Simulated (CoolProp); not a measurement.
The fluid at 292.18 K and 0.153 MPa is throttled through a valve to 0.0493 MPa with no heat exchange. The same conditions are run with several fluids, on thermodynamics alone (safety and materials aside).

The numbers come from the reference Helmholtz-energy equation of state of each fluid (CF4 (R14): Platzer 1990; R22: Kamei 1995; R1234ze(E): Thol 2016; R507A: Lemmon 2003; CHF3 (R23): Penoncello 2003) in CoolProp. The equations of Platzer and Polt are older, rougher fits. Blends and air are pseudo-pure fits.

```csv
fluid,temperature change (K),final density (kg/m³)
CF4 (R14),-0.6,1.79
R22,-2.4,1.78
R1234ze(E),-2.3,2.36
R507A,-1.9,2.04
CHF3 (R23),-1.4,1.43
```
